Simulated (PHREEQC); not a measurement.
HCl is added in steps, without added water, to 1 kg of water holding 34 mmol/kgw HF, 92 mmol/kgw CsF, 0.0039 mmol/kgw H4SiO4 and 0.17 mmol/kgw H3PO4, at 90 °C. Oxygen alone is held at its pressure in air (log pO2 = -0.68). CO2 from the air is kept out. Solids allowed: SiO2(a). Others were left out.

Base run: PHREEQC, ion-association model, wateq4f.dat. Each further column changes one thing. The table gives pH.

```json
[
 {"HCl added (mol)": "0", "base": "4.12", "diluted 5-fold with water": "4.13", "diluted 10-fold with water": "4.14", "0.001 mol/kgw RbOH added": "4.14", "no solid may form": "4.12"},
 {"HCl added (mol)": "0.007333", "base": "3.98", "diluted 5-fold with water": "3.58", "diluted 10-fold with water": "3.11", "0.001 mol/kgw RbOH added": "4.00", "no solid may form": "3.98"},
 {"HCl added (mol)": "0.01833", "base": "3.79", "diluted 5-fold with water": "2.67", "diluted 10-fold with water": "2.08", "0.001 mol/kgw RbOH added": "3.80", "no solid may form": "3.79"},
 {"HCl added (mol)": "0.02567", "base": "3.67", "diluted 5-fold with water": "2.15", "diluted 10-fold with water": "1.84", "0.001 mol/kgw RbOH added": "3.68", "no solid may form": "3.67"},
 {"HCl added (mol)": "0.03667", "base": "3.49", "diluted 5-fold with water": "1.80", "diluted 10-fold with water": "1.63", "0.001 mol/kgw RbOH added": "3.50", "no solid may form": "3.49"},
 {"HCl added (mol)": "0.044", "base": "3.36", "diluted 5-fold with water": "?", "diluted 10-fold with water": "?", "0.001 mol/kgw RbOH added": "3.38", "no solid may form": "3.36"},
 {"HCl added (mol)": "0.05133", "base": "3.24", "diluted 5-fold with water": "1.56", "diluted 10-fold with water": "1.45", "0.001 mol/kgw RbOH added": "3.25", "no solid may form": "3.24"},
 {"HCl added (mol)": "0.06233", "base": "3.03", "diluted 5-fold with water": "?", "diluted 10-fold with water": "?", "0.001 mol/kgw RbOH added": "3.05", "no solid may form": "3.03"},
 {"HCl added (mol)": "0.06967", "base": "2.87", "diluted 5-fold with water": "1.37", "diluted 10-fold with water": "?", "0.001 mol/kgw RbOH added": "2.89", "no solid may form": "2.87"},
 {"HCl added (mol)": "0.08067", "base": "2.59", "diluted 5-fold with water": "1.29", "diluted 10-fold with water": "1.23", "0.001 mol/kgw RbOH added": "2.62", "no solid may form": "2.59"},
 {"HCl added (mol)": "0.088", "base": "2.36", "diluted 5-fold with water": "?", "diluted 10-fold with water": "?", "0.001 mol/kgw RbOH added": "2.39", "no solid may form": "2.36"}
]
```

Task: Complete the blanks.

Result: 
- 0.044, diluted 5-fold with water: 1.66
- 0.044, diluted 10-fold with water: 1.53
- 0.06233, diluted 5-fold with water: 1.44
- 0.06233, diluted 10-fold with water: 1.36
- 0.06967, diluted 10-fold with water: 1.30
- 0.088, diluted 5-fold with water: 1.25
- 0.088, diluted 10-fold with water: 1.19

H3PO4, which wateq4f.dat lacks, is added to it with the constant of phreeqc.dat. Away from 25 °C the constants follow the database's enthalpies or fits; those with neither stay at their 25 °C values. SiF6-2 is the database's only silicon fluoride.
